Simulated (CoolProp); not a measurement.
The fluid at 298.15 K and 0.197 MPa flows at 8.2 m/s in a round tube of 100 mm bore and 45 µm roughness, fully developed (64/Re and Nu = 3.66 if laminar; Colebrook and Gnielinski if turbulent). The same conditions are run with several fluids, on thermodynamics alone (safety and materials aside).

Values from CoolProp's reference Helmholtz-energy equation of state of each fluid (normal hydrogen: Leachman 2009; R124: de Vries 1995; isobutane: Bücker 2006; R134a: Tillner-Roth 1994; CHF3 (R23): Penoncello 2003).

```json
[
 {"fluid": "normal hydrogen", "Reynolds number": "14700", "Darcy friction factor": "0.0288", "pressure drop (Pa/m)": "1.55", "heat-transfer coefficient (W/(m² K))": "(withheld)", "mass flow (kg/h)": "37.1"},
 {"fluid": "R124", "Reynolds number": "727000", "Darcy friction factor": "0.0170", "pressure drop (Pa/m)": "65.6", "heat-transfer coefficient (W/(m² K))": "169", "mass flow (kg/h)": "2650"},
 {"fluid": "isobutane", "Reynolds number": "534000", "Darcy friction factor": "0.0173", "pressure drop (Pa/m)": "28.3", "heat-transfer coefficient (W/(m² K))": "165", "mass flow (kg/h)": "1130"},
 {"fluid": "R134a", "Reynolds number": "588000", "Darcy friction factor": "(withheld)", "pressure drop (Pa/m)": "(withheld)", "heat-transfer coefficient (W/(m² K))": "(withheld)", "mass flow (kg/h)": "1960"},
 {"fluid": "CHF3 (R23)", "Reynolds number": "311000", "Darcy friction factor": "(withheld)", "pressure drop (Pa/m)": "33.9", "heat-transfer coefficient (W/(m² K))": "83.5", "mass flow (kg/h)": "1310"}
]
```

Problem. Complete the blanks.

Solution. 
- normal hydrogen, heat-transfer coefficient (W/(m² K)): 75.8
- R134a, Darcy friction factor: 0.0172
- R134a, pressure drop (Pa/m): 48.9
- R134a, heat-transfer coefficient (W/(m² K)): 143
- CHF3 (R23), Darcy friction factor: 0.0179

Transport values come from each fluid's own correlations; those of R124, R134a are estimates that may be off by 10 % or more.
